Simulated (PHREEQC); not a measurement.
A solution holds 1 mol/kgw NaCl, 0.45 mol/kgw H3BO3 and 0.24 mol/kgw KBr, at 25 °C. Closed to the air; pH follows from the charge balance.

All values are PHREEQC results (Pitzer model, pitzer.dat), not measurements.

| quantity | before | after |
|---|---|---|
| pH | 3.94 | 5.79 |
| B3O3(OH)4- (mol/kgw) | 9.90e-5 | 1.90e-9 |
| B(OH)4- (mol/kgw) | 5.89e-6 | 1.80e-6 |
| SI of Boric_acid,s (B(OH)3) | -0.35 | -2.32 |

Problem. What was changed between the two runs?
A. 0.055 mol/kgw NaHCO3 added
B. KBr left out
C. diluted 100-fold with water
D. NaCl left out

Solution. C, diluted 100-fold with water

This is a speciation only: nothing precipitates in the calculation. In brines, pH and single-ion activities rest on the MacInnes convention.
